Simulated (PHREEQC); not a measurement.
PHREEQC input (Pitzer model, pitzer.dat):

```
SOLUTION 1
  temp 25
  units mol/kgw
  pH 7 charge
  S(6) 0.45
  B 0.376
  Na 0.188
  Br 4.8
  K 4.8
END
```

Output (species under 1e-08 mol/kgw left out):

```
Initial solution 1.

-----------------------------Solution composition------------------------------

	Elements           Molality       Moles

	B                 3.760e-01   3.760e-01
	Br                4.800e+00   4.800e+00
	K                 4.800e+00   4.800e+00
	Na                1.880e-01   1.880e-01
	S(6)              4.500e-01   4.500e-01

----------------------------Description of solution----------------------------

                                       pH  =  -0.034      Charge balance
                                       pe  =   4.000
    Specific Conductance (µS/cm,  25°C)  = 301916
                        Density (g/cm³)  =   1.34894
                               Volume (L)  =   1.21780
                        Activity of water  =   0.822
                 Ionic strength (mol/kgw)  =   5.429e+00
                       Mass of water (kg)  =   1.000e+00
                 Total alkalinity (eq/kg)  =  -7.120e-01
                       Temperature (°C)  =  25.00
                  Electrical balance (eq)  =  -3.400e-10
 Percent error, 100*(Cat-|An|)/(Cat+|An|)  =  -0.00
                               Iterations  =  24
                         Gamma iterations  =   6
                      Osmotic coefficient  =   0.99175
                         Density of water  =   0.99704
                                  Total H  = 1.128524e+02
                                  Total O  = 5.843422e+01

----------------------------Distribution of species----------------------------

                                                    MacInnes  MacInnes
                                MacInnes       Log       Log       Log    mole V
   Species          Molality    Activity  Molality  Activity     Gamma  cm³/mol

   H+              3.517e-01   1.082e+00    -0.454     0.034     0.488      0.00
   H2O             5.551e+01   8.221e-01     1.744    -0.085     0.000     18.07
B             3.760e-01
   B(OH)3          3.760e-01   9.493e-02    -0.425    -1.023    -0.598     39.23
Br            4.800e+00
   Br-             4.800e+00   2.925e+00     0.681     0.466    -0.215     26.13
K             4.800e+00
   K+              4.800e+00   2.899e+00     0.681     0.462    -0.219     11.88
Na            1.880e-01
   Na+             1.880e-01   1.807e-01    -0.726    -0.743    -0.017      1.12
S(6)          4.500e-01
   HSO4-           3.603e-01   1.214e-01    -0.443    -0.916    -0.472     41.98
   SO4-2           8.972e-02   1.178e-03    -1.047    -2.929    -1.882     25.76

------------------------------Saturation indices-------------------------------

  Phase               SI** log IAP   log K(298 K,   1 atm)

  Arcanite         -0.12     -2.00   -1.88  K2SO4
  Borax           -18.53     -6.07   12.46  Na2(B4O5(OH)4):8H2O
  Boric_acid,s     -0.99     -1.02   -0.03  B(OH)3
  Glaserite        -1.41     -5.21   -3.80  NaK3(SO4)2
  H2O(g)           -1.59     -0.09    1.50  H2O
  K2B4O7:4H2O     -17.06     -3.15   13.91  K2B4O7:4H2O
  KB5O8:4H2O       -9.10     -4.43    4.67  KB5O8:4H2O
  Mirabilite       -4.03     -5.27   -1.24  Na2SO4:10H2O
  Misenite         -5.79    -16.60  -10.81  K8H6(SO4)7
  NaB5O8:5H2O     -11.61     -5.72    5.89  NaB5O8:5H2O
  NaBO2:4H2O      -11.62     -2.06    9.57  NaBO2:4H2O
  Thenardite       -4.11     -4.41   -0.30  Na2SO4

**For a gas, SI = log10(fugacity). Fugacity = pressure * phi / 1 atm.
  For ideal gases, phi = 1.
```

This is a speciation only: nothing precipitates in the calculation. In brines, pH and single-ion activities rest on the MacInnes convention. Rows of some solids may be left out of the saturation table. The pe isn't typed and stays at its default of 4, so the indices of metals, sulfur and redox gases mean little.
